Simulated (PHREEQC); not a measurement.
1.5 g of hydrous ferric oxide (600 m²/g; 0.2 weak and 0.005 strong sites per Fe, Dzombak-Morel constants, diffuse double layer) in 1 kg of water with 0.01 mol/kgw of an inert sodium salt and 0.0031 mol/kgw ZnCl2 and 0.0032 mol/kgw MgCl2, at 25 °C; the pH is set by adding NaOH or the inert anion's acid. Oxygen alone is held at its pressure in air (log pO2 = -0.68). CO2 from the air is kept out. Precipitation was switched off in this run.

Computed with PHREEQC (ion-association model, wateq4f.dat).

```json
[
 {"pH": "4", "Zn sorbed (%)": "0.2", "Mg sorbed (%)": "0.0", "surface charge σ (C/m²)": "0.271", "surface potential ψ (mV)": "169"},
 {"pH": "4.38", "Zn sorbed (%)": "0.6", "Mg sorbed (%)": "0.0", "surface charge σ (C/m²)": "0.227", "surface potential ψ (mV)": "160"},
 {"pH": "4.75", "Zn sorbed (%)": "1.7", "Mg sorbed (%)": "0.0", "surface charge σ (C/m²)": "0.185", "surface potential ψ (mV)": "150"},
 {"pH": "5.12", "Zn sorbed (%)": "2.9", "Mg sorbed (%)": "0.0", "surface charge σ (C/m²)": "0.147", "surface potential ψ (mV)": "138"},
 {"pH": "5.5", "Zn sorbed (%)": "5.3", "Mg sorbed (%)": "0.0", "surface charge σ (C/m²)": "0.114", "surface potential ψ (mV)": "126"},
 {"pH": "5.88", "Zn sorbed (%)": "12.1", "Mg sorbed (%)": "0.0", "surface charge σ (C/m²)": "0.091", "surface potential ψ (mV)": "115"},
 {"pH": "6.25", "Zn sorbed (%)": "24.3", "Mg sorbed (%)": "0.1", "surface charge σ (C/m²)": "0.082", "surface potential ψ (mV)": "110"},
 {"pH": "6.62", "Zn sorbed (%)": "37.5", "Mg sorbed (%)": "0.1", "surface charge σ (C/m²)": "0.079", "surface potential ψ (mV)": "108"},
 {"pH": "7", "Zn sorbed (%)": "48.8", "Mg sorbed (%)": "0.2", "surface charge σ (C/m²)": "0.077", "surface potential ψ (mV)": "108"},
 {"pH": "7.38", "Zn sorbed (%)": "56.7", "Mg sorbed (%)": "0.3", "surface charge σ (C/m²)": "0.075", "surface potential ψ (mV)": "107"},
 {"pH": "7.75", "Zn sorbed (%)": "61.2", "Mg sorbed (%)": "0.4", "surface charge σ (C/m²)": "0.073", "surface potential ψ (mV)": "105"},
 {"pH": "8.12", "Zn sorbed (%)": "63.2", "Mg sorbed (%)": "0.5", "surface charge σ (C/m²)": "0.070", "surface potential ψ (mV)": "103"},
 {"pH": "8.5", "Zn sorbed (%)": "63.0", "Mg sorbed (%)": "0.8", "surface charge σ (C/m²)": "0.063", "surface potential ψ (mV)": "98"},
 {"pH": "8.88", "Zn sorbed (%)": "60.2", "Mg sorbed (%)": "2.0", "surface charge σ (C/m²)": "0.049", "surface potential ψ (mV)": "87"},
 {"pH": "9.25", "Zn sorbed (%)": "53.8", "Mg sorbed (%)": "6.4", "surface charge σ (C/m²)": "0.036", "surface potential ψ (mV)": "72"},
 {"pH": "9.62", "Zn sorbed (%)": "41.3", "Mg sorbed (%)": "17.2", "surface charge σ (C/m²)": "0.026", "surface potential ψ (mV)": "58"},
 {"pH": "10", "Zn sorbed (%)": "23.9", "Mg sorbed (%)": "33.3", "surface charge σ (C/m²)": "0.019", "surface potential ψ (mV)": "47"}
]
```

Along this series the solution becomes supersaturated in solids that the run did not let form, among them Brucite, Zn(OH)2-a, Zn5(OH)8Cl2.
